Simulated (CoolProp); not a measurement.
A single-stage vapour-compression cycle with the fluid: evaporating at 290.15 K (dew point), condensing at 336.15 K (bubble point), superheat 8 K, subcooling 8 K, compressor efficiency 0.85, no pressure losses. The same conditions are run with several fluids, on thermodynamics alone (safety and materials aside).

The numbers come from the reference Helmholtz-energy equation of state of each fluid (R142b: Lemmon 2006; R1336mzz(E): Akasaka 2023; the fluoroketone C6F12O (FK-5-1-12): McLinden 2015; carbonyl sulfide: Lemmon 2006; propane: Lemmon 2009; R1234ze(Z): Akasaka 2019) in CoolProp.

Q: Rank R142b, R1336mzz(E), the fluoroketone C6F12O (FK-5-1-12), carbonyl sulfide, propane, R1234ze(Z) by cooling COP, highest first.

A: R1234ze(Z) (4.70), R142b (4.62), R1336mzz(E) (4.44), carbonyl sulfide (4.32), propane (4.21), the fluoroketone C6F12O (FK-5-1-12) (4.16)

```json
[
 {"fluid": "R142b", "pressure ratio": "3.59", "discharge temperature (K)": "349.6", "refrigerating effect (kJ/kg)": "163", "volumetric capacity (kJ/m³)": "1870"},
 {"fluid": "R1336mzz(E)", "pressure ratio": "4.27", "discharge temperature (K)": "336.5", "refrigerating effect (kJ/kg)": "107", "volumetric capacity (kJ/m³)": "1090"},
 {"fluid": "the fluoroketone C6F12O (FK-5-1-12)", "pressure ratio": "5.63", "discharge temperature (K)": "336.1", "refrigerating effect (kJ/kg)": "61.7", "volumetric capacity (kJ/m³)": "230"},
 {"fluid": "carbonyl sulfide", "pressure ratio": "2.83", "discharge temperature (K)": "381.6", "refrigerating effect (kJ/kg)": "206", "volumetric capacity (kJ/m³)": "6010"},
 {"fluid": "propane", "pressure ratio": "2.91", "discharge temperature (K)": "351.1", "refrigerating effect (kJ/kg)": "257", "volumetric capacity (kJ/m³)": "4090"},
 {"fluid": "R1234ze(Z)", "pressure ratio": "4.20", "discharge temperature (K)": "348.6", "refrigerating effect (kJ/kg)": "168", "volumetric capacity (kJ/m³)": "1090"}
]
```

The compression ends wet for: the fluoroketone C6F12O (FK-5-1-12).
